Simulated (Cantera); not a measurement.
A perfectly stirred reactor is fed with C₂H₄ : O₂ : N₂ = 1.4 : 3.41 : 18.1 (molar parts), at 620000 Pa; it is adiabatic with a 350 K inlet, and is followed from long to short residence time, starting on the burning branch (τ in s: 0.24, 0.11, 0.046, 0.02, 0.0087, 0.0038, 0.0017, 0.00072, 0.00031, 0.00014, 6e-05).

Cantera simulation using GRI-Mech 3.0 (53 species, 325 reactions); the numbers are that mechanism's predictions, not measurements. GRI-Mech 3.0 was tuned for natural gas; its chemistry of ethylene as a main component is partial and can be far from experiment.

x: mole fraction; the columns are a selection and need not sum to one.

```tsv
τ (s)	T (K)	x C₂H₄	x O₂	x CH₂O	x H₂O	x C₂H₆	x NO₂	x C₂H₂
0.24	2029	1.47e-6	?	3.52e-7	0.102	2.92e-10	9.87e-10	5.36e-5
0.11	2027	2.52e-6	?	5.75e-7	0.102	6.22e-10	1.56e-9	7.41e-5
0.046	2026	4.43e-6	?	9.56e-7	0.102	1.25e-9	2.61e-9	9.88e-5
0.020	2023	7.40e-6	?	1.51e-6	0.101	2.14e-9	4.26e-9	0.000123
0.0087	2018	1.22e-5	?	2.32e-6	0.101	3.30e-9	6.85e-9	0.000147
0.0038	2012	1.99e-5	?	3.52e-6	0.101	4.77e-9	1.07e-8	0.000173
0.0017	2002	3.26e-5	?	5.25e-6	0.100	6.92e-9	1.59e-8	0.000205
0.00072	1987	5.66e-5	?	8.16e-6	0.0996	1.13e-8	2.29e-8	0.000254
0.00031	1965	0.000102	?	1.30e-5	0.0986	2.14e-8	3.00e-8	0.000332
0.00014	1934	0.000191	?	2.13e-5	0.0975	4.88e-8	3.50e-8	0.000459
6.0e-5	1878	0.000437	?	4.16e-5	0.0959	1.83e-7	3.50e-8	0.000727
```

Question: Fill in the missing entries.

Answer: 
- 0.24, x O₂: 3.36e-5
- 0.11, x O₂: 5.65e-5
- 0.046, x O₂: 9.91e-5
- 0.020, x O₂: 0.000168
- 0.0087, x O₂: 0.000283
- 0.0038, x O₂: 0.000478
- 0.0017, x O₂: 0.000801
- 0.00072, x O₂: 0.00140
- 0.00031, x O₂: 0.00243
- 0.00014, x O₂: 0.00417
- 6.0e-5, x O₂: 0.00802
